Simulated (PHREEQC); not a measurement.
Part of a PHREEQC output (ion-association model, wateq4f.dat) (species under 1e-09 mol/kgw left out):

```
Initial solution 1.

-----------------------------Solution composition------------------------------

	Elements           Molality       Moles

	Ca                2.900e-03   2.900e-03
	Mg                3.300e-05   3.300e-05
	Na                2.640e-04   2.640e-04
	S(6)              3.065e-03   3.065e-03

----------------------------Description of solution----------------------------

                                       pH  =   7.024      Charge balance
                                       pe  =   4.000
                        Activity of water  =   1.000
                 Ionic strength (mol/kgw)  =   9.965e-03
                       Mass of water (kg)  =   1.000e+00
                 Total alkalinity (eq/kg)  =   8.176e-19
                       Temperature (°C)  =  25.00
                  Electrical balance (eq)  =  -3.959e-14
 Percent error, 100*(Cat-|An|)/(Cat+|An|)  =  -0.00
                               Iterations  =   4
                                  Total H  = 1.110124e+02
                                  Total O  = 5.551848e+01

----------------------------Distribution of species----------------------------

                                               Log       Log       Log    mole V
   Species          Molality    Activity  Molality  Activity     Gamma  cm³/mol

   OH-             1.174e-07   1.057e-07    -6.930    -6.976    -0.046     (0)
   H+              1.037e-07   9.472e-08    -6.984    -7.024    -0.039      0.00
   H2O             5.551e+01   9.999e-01     1.744    -0.000     0.000     18.07
Ca            2.900e-03
   Ca+2            2.367e-03   1.588e-03    -2.626    -2.799    -0.173     (0)
   CaSO4           5.327e-04   5.339e-04    -3.273    -3.273     0.001     (0)
   CaOH+           3.069e-09   2.783e-09    -8.513    -8.556    -0.043     (0)
Mg            3.300e-05
   Mg+2            2.606e-05   1.760e-05    -4.584    -4.755    -0.171     (0)
   MgSO4           6.935e-06   6.951e-06    -5.159    -5.158     0.001     (0)
Na            2.640e-04
   Na+             2.618e-04   2.364e-04    -3.582    -3.626    -0.044     (0)
   NaSO4-          2.206e-06   1.997e-06    -5.656    -5.700    -0.043     (0)
S(6)          3.065e-03
   SO4-2           2.523e-03   1.685e-03    -2.598    -2.773    -0.175     (0)
   CaSO4           5.327e-04   5.339e-04    -3.273    -3.273     0.001     (0)
   MgSO4           6.935e-06   6.951e-06    -5.159    -5.158     0.001     (0)
   NaSO4-          2.206e-06   1.997e-06    -5.656    -5.700    -0.043     (0)
   HSO4-           1.719e-08   1.552e-08    -7.765    -7.809    -0.044     (0)

------------------------------Saturation indices-------------------------------

  Phase               SI** log IAP   log K(298 K,   1 atm)

  Brucite          -7.55      9.29   16.84  Mg(OH)2
  Epsomite         -5.39     -7.53   -2.14  MgSO4:7H2O
  Gypsum           -0.99     -5.57   -4.58  CaSO4:2H2O
  H2(g)           -22.05    -25.20   -3.15  H2
  H2O(g)           -1.51     -0.00    1.51  H2O
  Mirabilite       -8.91    -10.03   -1.11  Na2SO4:10H2O
  O2(g)           -39.09    -41.99   -2.89  O2
  Portlandite     -11.55     11.25   22.80  Ca(OH)2
  Thenardite       -9.85    -10.03   -0.18  Na2SO4

**For a gas, SI = log10(fugacity). Fugacity = pressure * phi / 1 atm.
  For ideal gases, phi = 1.
```

What share of the S does its main species hold, and what mean charge does dissolved S carry?

SO4-2 holds 82 % of the S; over all its species the charge per S is -1.65.

No solid was allowed to form. Rows of some solids may be left out of the saturation table. The pe isn't typed and stays at its default of 4, so the indices of metals, sulfur and redox gases mean little.
